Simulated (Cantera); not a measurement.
Cantera run:

```python
import numpy as np
import cantera as ct

gas_names = """
    C CCL CCL2 CCL3 CCL4 CH CHCL CHCL3 CH2 CH2CL2 CH3 CH3CL CH4 C2 C2CL2 C2CL4 C2CL6 C2H C2HCL
    C2H2,acetylene C2H2,vinylidene C2H3,vinyl C2H4 C2H5 C2H6 C3 C3H3,propargyl C3H4,allene C3H4,propyne
    C3H4,cyclo- C3H5,allyl C3H6,propylene C3H6,cyclo- C3H7,n-propyl C3H7,i-propyl C3H8 C4 C4H2
    C4H4,1,3-cyclo- C4H6,butadiene C4H6,2-butyne C4H6,cyclo- C4H8,1-butene C4H8,cis2-buten
    C4H8,tr2-butene C4H8,isobutene C4H8,cyclo- C4H9,n-butyl C4H9,i-butyl C4H9,s-butyl C4H9,t-butyl
    C4H10,isobutane C4H10,n-butane C5 C5H6,1,3cyclo- C5H8,cyclo- C5H10,1-pentene C5H10,cyclo-
    C5H11,pentyl C5H11,t-pentyl C5H12,n-pentane C5H12,i-pentane CH3C(CH3)2CH3 C6H2 C6H5,phenyl C6H6
    C6H10,cyclo- C6H12,1-hexene C6H12,cyclo- C6H13,n-hexyl C7H7,benzyl C7H8 C7H14,1-heptene
    C7H15,n-heptyl C7H16,n-heptane C8H8,styrene C8H10,ethylbenz C8H16,1-octene C8H17,n-octyl
    C8H18,isooctane C8H18,n-octane C9H19,n-nonyl C10H8,naphthale C10H21,n-decyl C12H9,o-bipheny
    C12H10,bipheny CL CL2 H HCL H2 Si SiC SiC2 SiC4H12 SiCL SiCL2 SiCL3 SiCL4 SiH SiHCL3 SiH2 SiH2CL2
    SiH3 SiH3CL SiH4 Si2 Si2C Si3
""".split()
cond_names = """
    C(gr) C6H6(L) C7H8(L) C8H18(L),n-octa Si(cr) Si(L) SiC(b)
""".split()


def load(file, names, dense=False):
    # The tables refer to 1 bar. Condensed volumes are neglected.
    table = {s.name: s for s in ct.Species.list_from_file(file)}
    out = []
    for n in names:
        d = dict(table[n].input_data)
        d["thermo"] = dict(d["thermo"], **{"reference-pressure": 1e5})
        if dense:
            d["equation-of-state"] = {"model": "constant-volume", "density": "1e6 g/cm^3"}
        out.append(ct.Species.from_dict(d))
    return out


gas = ct.Solution(thermo="ideal-gas", species=load("nasa_gas.yaml", gas_names))
cond = {s.name: ct.Solution(thermo="fixed-stoichiometry", species=[s], name=s.name)
        for s in load("nasa_condensed.yaml", cond_names, dense=True)}
atoms = {
    'Si(CH3)4': {'Si': 1, 'C': 4, 'H': 12},
    'HCl': {'H': 1, 'CL': 1},
    'H2': {'H': 2},
}
top_T = {'C(gr)': 4500, 'SiC(b)': 3050}  # K; cautious upper limits of use, not melting points


def equilibrate(T, P, feed):
    n = {}
    for name, mol in feed.items():
        for a, k in atoms[name].items():
            n[a] = n.get(a, 0.0) + k * mol
    gas.TPX = T, P, n
    mass = sum(n.values()) * gas.mean_molecular_weight
    gas.equilibrate("TP")
    valid = [c for c in cond.values() if c.min_temp <= T <= top_T.get(c.name, c.max_temp)]
    mix = ct.Mixture([(gas, mass / gas.mean_molecular_weight)] + [(c, 0.0) for c in valid])
    mix.T, mix.P = T, P
    mix.equilibrate("TP", solver="vcs", rtol=1e-11, max_steps=5000)
    return mix


results = []
feed = {'Si(CH3)4': 1, 'HCl': 0.87, 'H2': 850}  # mol
P = 110  # Pa
for T in [1598, 1648, 1698, 1748, 1798, 1848, 1898, 1948, 1998, 2048, 2098, 2148, 2198, 2248]:
    mix = equilibrate(T, P, feed)
    results.append((T, P, feed, dict(zip(mix.species_names, mix.species_moles))))

top = {s: max(r[3][s] / sum(r[3][g] for g in gas_names) for r in results) for s in gas_names}
cols = sorted((s for s in top if top[s] > 1e-05), key=lambda s: -top[s])[:9]
seen = [c for c in cond_names if any(r[3].get(c, 0) > 1e-12 for r in results)]
print("log10 of partial pressures in bar; condensed amounts in mol")
print(f"{'T/K':>10s}" + "".join(f"{s[:9]:>10s}" for s in cols + seen))
for T, P, feed, n in results:
    ng = sum(n[g] for g in gas_names)
    print(f"{T:10.4g}" + "".join(f"{np.log10(max(n[s] / ng * P / 1e5, 1e-99)):10.3f}" for s in cols)
          + "".join(f"{n.get(c, 0):10.4g}" for c in seen))
```

Result:

```
log10 of partial pressures in bar; condensed amounts in mol
       T/K        H2         H C2H2,acet        Si       HCL        CL      SiC2       SiH      Si2C     C(gr)    SiC(b)
      1598    -2.960    -5.754    -7.529    -9.010    -5.953    -8.849   -11.427   -10.149   -11.515     2.953    0.9991
      1648    -2.960    -5.530    -7.310    -8.498    -5.954    -8.629   -10.757    -9.713   -10.858     2.925    0.9972
      1698    -2.961    -5.320    -7.103    -8.016    -5.954    -8.423   -10.127    -9.304   -10.240     2.884    0.9917
      1748    -2.962    -5.122    -6.909    -7.562    -5.956    -8.229    -9.534    -8.919    -9.659     2.829    0.9766
      1798    -2.964    -4.935    -6.727    -7.133    -5.958    -8.045    -8.974    -8.555    -9.111     2.766    0.9373
      1848    -2.966    -4.759    -6.555    -6.728    -5.961    -7.873    -8.446    -8.212    -8.594     2.714    0.8399
      1898    -2.970    -4.592    -6.394    -6.344    -5.965    -7.710    -7.946    -7.888    -8.105     2.729     0.609
      1948    -2.975    -4.434    -6.243    -5.981    -5.972    -7.556    -7.472    -7.582    -7.641     2.938   0.08235
      1998    -2.981    -4.285    -6.101    -5.941    -5.979    -7.411    -7.329    -7.598    -7.813     2.644         0
      2048    -2.989    -4.145    -5.969    -5.944    -5.989    -7.275    -7.232    -7.655    -8.056      2.16         0
      2098    -3.000    -4.012    -5.846    -5.950    -6.003    -7.147    -7.145    -7.714    -8.296     1.541         0
      2148    -3.015    -3.888    -5.733    -5.960    -6.020    -7.028    -7.065    -7.777    -8.534    0.7665         0
      2198    -3.033    -3.771    -5.649    -5.972    -6.042    -6.917    -7.012    -7.841    -8.774         0         0
      2248    -3.057    -3.662    -5.661    -5.979    -6.070    -6.816    -7.043    -7.901    -9.040         0         0
```

Cantera equilibrium calculation (NASA polynomials, part measured and part estimated; ideal gas, pure solids and liquids).
